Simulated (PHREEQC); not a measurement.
Solution A (0.0034 mol KOH, 3.5e-05 mol Al(NO3)3 and 0.0025 mol CO2 per kg of water) is mixed with solution B (0.039 mol H3AsO4 per kg of water) at 25 °C; shares are by mass of water, 1 kg in all. Oxygen alone is held at its pressure in air (log pO2 = -0.68). The system is closed to CO2. Slow redox steps are shut off: nitrate isn't reduced. No solid was allowed to form.

Equilibrium calculation in PHREEQC: ion-association model, wateq4f.dat.

```json
[
 {"share of solution B": "0", "pH": "9.82", "Al(OH)4- (mol/kgw)": "3.50e-5", "CO2 (mol/kgw)": "5.73e-7", "Al+3 (mol/kgw)": "0"},
 {"share of solution B": "0.05", "pH": "6.17", "Al(OH)4- (mol/kgw)": "1.05e-5", "CO2 (mol/kgw)": "0.00140", "Al+3 (mol/kgw)": "1.63e-7"},
 {"share of solution B": "0.1", "pH": "?", "Al(OH)4- (mol/kgw)": "0", "CO2 (mol/kgw)": "0.00225", "Al+3 (mol/kgw)": "3.10e-5"},
 {"share of solution B": "0.15", "pH": "2.81", "Al(OH)4- (mol/kgw)": "0", "CO2 (mol/kgw)": "0.00212", "Al+3 (mol/kgw)": "2.96e-5"},
 {"share of solution B": "0.2", "pH": "2.61", "Al(OH)4- (mol/kgw)": "0", "CO2 (mol/kgw)": "0.00200", "Al+3 (mol/kgw)": "2.79e-5"},
 {"share of solution B": "0.25", "pH": "2.48", "Al(OH)4- (mol/kgw)": "0", "CO2 (mol/kgw)": "0.00187", "Al+3 (mol/kgw)": "2.62e-5"},
 {"share of solution B": "0.3", "pH": "?", "Al(OH)4- (mol/kgw)": "0", "CO2 (mol/kgw)": "0.00175", "Al+3 (mol/kgw)": "?"},
 {"share of solution B": "0.35", "pH": "2.33", "Al(OH)4- (mol/kgw)": "0", "CO2 (mol/kgw)": "0.00162", "Al+3 (mol/kgw)": "?"},
 {"share of solution B": "0.4", "pH": "2.27", "Al(OH)4- (mol/kgw)": "0", "CO2 (mol/kgw)": "0.00150", "Al+3 (mol/kgw)": "2.10e-5"},
 {"share of solution B": "0.45", "pH": "2.22", "Al(OH)4- (mol/kgw)": "0", "CO2 (mol/kgw)": "0.00137", "Al+3 (mol/kgw)": "1.92e-5"},
 {"share of solution B": "0.5", "pH": "2.18", "Al(OH)4- (mol/kgw)": "0", "CO2 (mol/kgw)": "0.00125", "Al+3 (mol/kgw)": "1.75e-5"},
 {"share of solution B": "0.55", "pH": "2.14", "Al(OH)4- (mol/kgw)": "0", "CO2 (mol/kgw)": "0.00112", "Al+3 (mol/kgw)": "?"},
 {"share of solution B": "0.6", "pH": "?", "Al(OH)4- (mol/kgw)": "0", "CO2 (mol/kgw)": "0.001000", "Al+3 (mol/kgw)": "1.40e-5"},
 {"share of solution B": "0.65", "pH": "2.08", "Al(OH)4- (mol/kgw)": "0", "CO2 (mol/kgw)": "0.000875", "Al+3 (mol/kgw)": "1.22e-5"},
 {"share of solution B": "0.7", "pH": "2.06", "Al(OH)4- (mol/kgw)": "0", "CO2 (mol/kgw)": "0.000750", "Al+3 (mol/kgw)": "1.05e-5"},
 {"share of solution B": "0.75", "pH": "2.03", "Al(OH)4- (mol/kgw)": "0", "CO2 (mol/kgw)": "0.000625", "Al+3 (mol/kgw)": "8.74e-6"},
 {"share of solution B": "0.8", "pH": "2.01", "Al(OH)4- (mol/kgw)": "0", "CO2 (mol/kgw)": "0.000500", "Al+3 (mol/kgw)": "7.00e-6"},
 {"share of solution B": "0.85", "pH": "1.99", "Al(OH)4- (mol/kgw)": "0", "CO2 (mol/kgw)": "0.000375", "Al+3 (mol/kgw)": "5.25e-6"},
 {"share of solution B": "0.9", "pH": "1.97", "Al(OH)4- (mol/kgw)": "0", "CO2 (mol/kgw)": "0.000250", "Al+3 (mol/kgw)": "?"},
 {"share of solution B": "0.95", "pH": "1.95", "Al(OH)4- (mol/kgw)": "0", "CO2 (mol/kgw)": "0.000125", "Al+3 (mol/kgw)": "?"},
 {"share of solution B": "1", "pH": "1.94", "Al(OH)4- (mol/kgw)": "0", "CO2 (mol/kgw)": "0", "Al+3 (mol/kgw)": "0"}
]
```

Problem. Complete the blanks.

Solution. 
- 0.1, pH: 3.31
- 0.3, pH: 2.39
- 0.3, Al+3 (mol/kgw): 2.45e-5
- 0.35, Al+3 (mol/kgw): 2.27e-5
- 0.55, Al+3 (mol/kgw): 1.57e-5
- 0.6, pH: 2.11
- 0.9, Al+3 (mol/kgw): 3.50e-6
- 0.95, Al+3 (mol/kgw): 1.75e-6

Somewhere in this series the solution is supersaturated in solids that the run did not let form, among them Al(OH)3(a). The constant of AlAsO4:2H2O wasn't checked at its source and may be off.
